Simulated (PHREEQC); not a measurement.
PHREEQC input (ion-association model, phreeqc.dat):

```
SOLUTION 1
  temp 25
  units mol/kgw
  pH 7 charge
  Cl 0.0058
  S(6) 0.27036
  Al 0.00024
  Mn(2) 0.27
END
```

Output (species under 1e-08 mol/kgw left out):

```
Initial solution 1.

-----------------------------Solution composition------------------------------

	Elements           Molality       Moles

	Al                2.400e-04   2.400e-04
	Cl                5.800e-03   5.800e-03
	Mn(2)             2.700e-01   2.700e-01
	S(6)              2.704e-01   2.704e-01

----------------------------Description of solution----------------------------

                                       pH  =   2.915      Charge balance
                                       pe  =   4.000
    Specific Conductance (µS/cm,  25°C)  = 18101
                        Density (g/cm³)  =   1.03452
                               Volume (L)  =   1.00629
                        Activity of water  =   0.993
                 Ionic strength (mol/kgw)  =   5.364e-01
                       Mass of water (kg)  =   1.000e+00
                 Total alkalinity (eq/kg)  =  -5.800e-03
                       Temperature (°C)  =  25.00
                  Electrical balance (eq)  =   3.209e-13
 Percent error, 100*(Cat-|An|)/(Cat+|An|)  =   0.00
                               Iterations  =  21
                                  Total H  = 1.110182e+02
                                  Total O  = 5.658766e+01

----------------------------Distribution of species----------------------------

                                               Log       Log       Log    mole V
   Species          Molality    Activity  Molality  Activity     Gamma  cm³/mol

   H+              1.597e-03   1.217e-03    -2.797    -2.915    -0.118      0.00
   H2O             5.551e+01   9.930e-01     1.744    -0.003     0.000     18.07
Al            2.400e-04
   AlSO4+          1.251e-04   8.275e-05    -3.903    -4.082    -0.179     (0)
   Al(SO4)2-       1.033e-04   6.836e-05    -3.986    -4.165    -0.179     (0)
   Al+3            1.156e-05   1.002e-06    -4.937    -5.999    -1.062    -40.36
   AlOH+2          3.626e-08   8.119e-09    -7.441    -8.090    -0.650    -26.67
   AlHSO4+2        3.054e-08   8.928e-09    -7.515    -8.049    -0.534     (0)
Cl            5.800e-03
   Cl-             5.142e-03   3.318e-03    -2.289    -2.479    -0.190     18.71
   MnCl+           6.565e-04   4.443e-04    -3.183    -3.352    -0.170     -2.81
   MnCl2           5.688e-07   6.435e-07    -6.245    -6.191     0.054     85.89
Mn(2)         2.700e-01
   MnSO4           1.350e-01   1.527e-01    -0.870    -0.816     0.054     22.54
   Mn+2            1.344e-01   3.287e-02    -0.872    -1.483    -0.611    -16.59
   MnCl+           6.565e-04   4.443e-04    -3.183    -3.352    -0.170     -2.81
   MnCl2           5.688e-07   6.435e-07    -6.245    -6.191     0.054     85.89
S(6)          2.704e-01
   MnSO4           1.350e-01   1.527e-01    -0.870    -0.816     0.054     22.54
   SO4-2           1.309e-01   2.613e-02    -0.883    -1.583    -0.700     17.16
   HSO4-           4.203e-03   3.091e-03    -2.376    -2.510    -0.134     40.89
   AlSO4+          1.251e-04   8.275e-05    -3.903    -4.082    -0.179     (0)
   Al(SO4)2-       1.033e-04   6.836e-05    -3.986    -4.165    -0.179     (0)
   AlHSO4+2        3.054e-08   8.928e-09    -7.515    -8.049    -0.534     (0)

------------------------------Saturation indices-------------------------------

  Phase               SI** log IAP   log K(298 K,   1 atm)

  Al(OH)3(a)       -8.06      2.74   10.80  Al(OH)3
  Gibbsite         -5.37      2.74    8.11  Al(OH)3
  H2(g)           -13.88    -16.98   -3.10  H2
  H2O(g)           -1.51     -0.00    1.50  H2O
  Hausmannite     -34.17     26.86   61.03  Mn3O4
  Manganite       -14.08     11.26   25.34  MnOOH
  O2(g)           -55.53    -58.43   -2.89  O2
  Pyrochroite     -10.86      4.34   15.20  Mn(OH)2
  Pyrolusite      -23.21     18.17   41.38  MnO2:H2O

**For a gas, SI = log10(fugacity). Fugacity = pressure * phi / 1 atm.
  For ideal gases, phi = 1.
```

No solid was allowed to form. Rows of some solids may be left out of the saturation table. The pe isn't typed and stays at its default of 4, so the indices of metals, sulfur and redox gases mean little.
